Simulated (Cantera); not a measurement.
An adiabatic, constant-volume homogeneous reactor starts with 10.1 % C2H4, 18.9 % O2, 71.0 % N2, equivalence ratio 1.6, at 1375 K and 1.78 atm.

Model: GRI-Mech 3.0 (53 species, 325 reactions), integrated in Cantera. GRI-Mech 3.0 was tuned for natural gas; its chemistry of ethylene as a main component is partial and can be far from experiment. Above 3000 K some thermodynamic fits are extrapolated.

Predict: time of steepest temperature rise; temperature at 10.0 s; equilibrium temperature; x(O2) at 10.0 s; x(H2O2) at 10.0 s; x(H2O) at 10.0 s; x(CH2O) at 10.0 s; x(HO2) at 10.0 s.


```
Item                                                                Result
---------------------------------  ---------------------------------------
time of steepest temperature rise                                  36.7 µs
temperature at 10.0 s                                               3088 K
equilibrium temperature                                             3088 K
x(O2) at 10.0 s                    0.00210 (gas-phase equilibrium 0.00210)
x(H2O2) at 10.0 s                  1.90e-7 (gas-phase equilibrium 1.90e-7)
x(H2O) at 10.0 s                     0.0979 (gas-phase equilibrium 0.0979)
x(CH2O) at 10.0 s                  1.62e-8 (gas-phase equilibrium 1.63e-8)
x(HO2) at 10.0 s                   2.27e-6 (gas-phase equilibrium 2.27e-6)
```
